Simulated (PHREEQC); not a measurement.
PHREEQC input (ion-association model, phreeqc.dat):

```
SOLUTION 1
  temp 50
  units mol/kgw
  pH 7 charge
  S(6) 0.3
  Mn(2) 0.3
  Cl 0.528
  Cu(2) 0.264
END
```

Output (species under 1e-08 mol/kgw left out):

```
Initial solution 1.

-----------------------------Solution composition------------------------------

	Elements           Molality       Moles

	Cl                5.280e-01   5.280e-01
	Cu(2)             2.640e-01   2.640e-01
	Mn(2)             3.000e-01   3.000e-01
	S(6)              3.000e-01   3.000e-01

----------------------------Description of solution----------------------------

                                       pH  =   4.230      Charge balance
                                       pe  =   4.000
    Specific Conductance (µS/cm,  50°C)  = 59638
                        Density (g/cm³)  =   1.05955
                               Volume (L)  =   1.02006
                        Activity of water  =   0.982
                 Ionic strength (mol/kgw)  =   1.022e+00
                       Mass of water (kg)  =   1.000e+00
                 Total alkalinity (eq/kg)  =   1.532e-13
                       Temperature (°C)  =  50.00
                  Electrical balance (eq)  =   6.840e-12
 Percent error, 100*(Cat-|An|)/(Cat+|An|)  =   0.00
                               Iterations  =  10
                                  Total H  = 1.110131e+02
                                  Total O  = 5.670653e+01

----------------------------Distribution of species----------------------------

                                               Log       Log       Log    mole V
   Species          Molality    Activity  Molality  Activity     Gamma  cm³/mol

   H+              8.021e-05   5.889e-05    -4.096    -4.230    -0.134      0.00
   H2O             5.551e+01   9.816e-01     1.744    -0.008     0.000     18.23
Cl            5.280e-01
   Cl-             3.957e-01   2.352e-01    -0.403    -0.629    -0.226     19.28
   CuCl+           7.284e-02   4.285e-02    -1.138    -1.368    -0.230     -1.76
   MnCl+           4.319e-02   2.715e-02    -1.365    -1.566    -0.202      1.00
   CuCl2           5.488e-03   6.944e-03    -2.261    -2.158     0.102     52.33
   MnCl2           2.203e-03   2.788e-03    -2.657    -2.555     0.102     63.32
   MnCl3-          2.872e-04   1.805e-04    -3.542    -3.743    -0.202     46.81
   CuCl3-          1.482e-05   8.719e-06    -4.829    -5.060    -0.230     (0)
   CuCl4-2         1.122e-07   1.753e-08    -6.950    -7.756    -0.806     (0)
Cu(2)         2.640e-01
   Cu+2            1.138e-01   2.188e-02    -0.944    -1.660    -0.716    -25.23
   CuCl+           7.284e-02   4.285e-02    -1.138    -1.368    -0.230     -1.76
   CuSO4           7.150e-02   9.048e-02    -1.146    -1.043     0.102     15.38
   CuCl2           5.488e-03   6.944e-03    -2.261    -2.158     0.102     52.33
   Cu2(OH)2+2      1.510e-04   5.748e-05    -3.821    -4.241    -0.419     (0)
   CuCl3-          1.482e-05   8.719e-06    -4.829    -5.060    -0.230     (0)
   CuOH+           6.200e-06   3.647e-06    -5.208    -5.438    -0.230     (0)
   CuCl4-2         1.122e-07   1.753e-08    -6.950    -7.756    -0.806     (0)
   Cu(OH)2         1.004e-07   1.270e-07    -6.998    -6.896     0.102     (0)
Mn(2)         3.000e-01
   Mn+2            1.475e-01   2.834e-02    -0.831    -1.548    -0.716    -15.86
   MnSO4           1.068e-01   1.352e-01    -0.971    -0.869     0.102     14.41
   MnCl+           4.319e-02   2.715e-02    -1.365    -1.566    -0.202      1.00
   MnCl2           2.203e-03   2.788e-03    -2.657    -2.555     0.102     63.32
   MnCl3-          2.872e-04   1.805e-04    -3.542    -3.743    -0.202     46.81
   MnOH+           1.266e-07   7.960e-08    -6.898    -7.099    -0.202     (0)
S(6)          3.000e-01
   SO4-2           1.214e-01   1.727e-02    -0.916    -1.763    -0.847     20.74
   MnSO4           1.068e-01   1.352e-01    -0.971    -0.869     0.102     14.41
   CuSO4           7.150e-02   9.048e-02    -1.146    -1.043     0.102     15.38
   HSO4-           2.282e-04   1.793e-04    -3.642    -3.746    -0.105     42.29

------------------------------Saturation indices-------------------------------

  Phase               SI** log IAP   log K(323 K,   1 atm)

  H2(g)           -16.57    -19.71   -3.14  H2
  H2O(g)           -0.92     -0.01    0.92  H2O
  Hausmannite     -18.16     37.16   55.32  Mn3O4
  Manganite       -10.21     15.13   25.34  MnOOH
  O2(g)           -42.50    -45.53   -3.03  O2
  Pyrochroite      -8.30      6.90   15.20  Mn(OH)2
  Pyrolusite      -14.34     23.35   37.69  MnO2:H2O

**For a gas, SI = log10(fugacity). Fugacity = pressure * phi / 1 atm.
  For ideal gases, phi = 1.
```

Precipitation was switched off in this run. Ionic strength above about 0.7 mol/kgw puts this run outside the model's range. At this temperature some constants are extrapolated from 25 °C, and those without enthalpy data are left unchanged. Rows of some solids may be left out of the saturation table. The pe isn't typed and stays at its default of 4, so the indices of metals, sulfur and redox gases mean little. The printed conductance leaves out ions that have no diffusion coefficient in the database. Solids whose constants lack an enthalpy keep their 25 °C log K in the table.
